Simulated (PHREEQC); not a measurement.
PHREEQC input (ion-association model, phreeqc.dat):

```
SOLUTION 1
  temp 45
  units mmol/kgw
  pH 7 charge
  Cl 73.33
  Fe(3) 0.11
  K 37
  C(4) 1 CO2(g) -1
END
```

Output (species under 1e-10 mol/kgw left out):

```
Initial solution 1.

-----------------------------Solution composition------------------------------

	Elements           Molality       Moles

	C(4)              2.103e-03   2.103e-03  Equilibrium with CO2(g)
	Cl                7.333e-02   7.333e-02
	Fe(3)             1.100e-04   1.100e-04
	K                 3.700e-02   3.700e-02

----------------------------Description of solution----------------------------

                                       pH  =   1.523      Charge balance
                                       pe  =   4.000
    Specific Conductance (µS/cm,  45°C)  = 26419
                        Density (g/cm³)  =   0.99259
                               Volume (L)  =   1.01168
                        Activity of water  =   0.997
                 Ionic strength (mol/kgw)  =   7.345e-02
                       Mass of water (kg)  =   1.000e+00
                 Total alkalinity (eq/kg)  =  -3.622e-02
                       Total CO2 (mol/kg)  =   2.103e-03
                       Temperature (°C)  =  45.00
                  Electrical balance (eq)  =   6.502e-18
 Percent error, 100*(Cat-|An|)/(Cat+|An|)  =   0.00
                               Iterations  =  13
                                  Total H  = 1.110485e+02
                                  Total O  = 5.551044e+01

----------------------------Distribution of species----------------------------

                                               Log       Log       Log    mole V
   Species          Molality    Activity  Molality  Activity     Gamma  cm³/mol

   H+              3.601e-02   3.000e-02    -1.444    -1.523    -0.079      0.00
   H2O             5.551e+01   9.975e-01     1.744    -0.001     0.000     18.19
C(4)          2.103e-03
   CO2             2.103e-03   2.139e-03    -2.677    -2.670     0.007     35.41
   (CO2)2          1.488e-07   1.513e-07    -6.828    -6.820     0.007     70.81
   HCO3-           4.561e-08   3.652e-08    -7.341    -7.438    -0.097     26.01
Cl            7.333e-02
   Cl-             7.327e-02   5.728e-02    -1.135    -1.242    -0.107     18.54
   FeCl+2          5.658e-05   2.275e-05    -4.247    -4.643    -0.396     (0)
   FeCl2+          4.035e-06   3.213e-06    -5.394    -5.493    -0.099     (0)
   FeCl3           1.810e-08   1.840e-08    -7.742    -7.735     0.007     (0)
Fe(3)         1.100e-04
   FeCl+2          5.658e-05   2.275e-05    -4.247    -4.643    -0.396     (0)
   Fe+3            3.753e-05   7.259e-06    -4.426    -5.139    -0.713     (0)
   FeOH+2          1.168e-05   4.697e-06    -4.932    -5.328    -0.396     (0)
   FeCl2+          4.035e-06   3.213e-06    -5.394    -5.493    -0.099     (0)
   Fe(OH)2+        1.315e-07   1.053e-07    -6.881    -6.978    -0.097     (0)
   FeCl3           1.810e-08   1.840e-08    -7.742    -7.735     0.007     (0)
   Fe2(OH)2+4      1.138e-08   2.737e-10    -7.944    -9.563    -1.619     (0)
K             3.700e-02
   K+              3.700e-02   2.885e-02    -1.432    -1.540    -0.108      9.72

------------------------------Saturation indices-------------------------------

  Phase               SI** log IAP   log K(318 K,   1 atm)

  CO2(g)           -1.00     -2.67   -1.67  CO2	 Pressure   0.1 atm, phi 1.000
  Fe(OH)3(a)       -5.46     -0.57    4.89  Fe(OH)3
  Goethite          1.09     -0.57   -1.67  FeOOH
  H2(g)           -11.14    -14.28   -3.13  H2
  H2O(g)           -1.03     -0.00    1.03  H2O
  Hematite          4.28     -1.14   -5.43  Fe2O3
  O2(g)           -54.77    -57.78   -3.01  O2
  Sylvite          -3.78     -2.78    0.99  KCl

**For a gas, SI = log10(fugacity). Fugacity = pressure * phi / 1 atm.
  For ideal gases, phi = 1.
```

Precipitation was switched off in this run. Saturation is exceeded, for instance for Hematite (slow to form), Goethite (slow to form); the values hold only as long as no solid forms. Constants without temperature data keep their 25 °C values here. Rows of some solids may be left out of the saturation table. The pe isn't typed and stays at its default of 4, so the indices of metals, sulfur and redox gases mean little. Solids whose constants lack an enthalpy keep their 25 °C log K in the table.
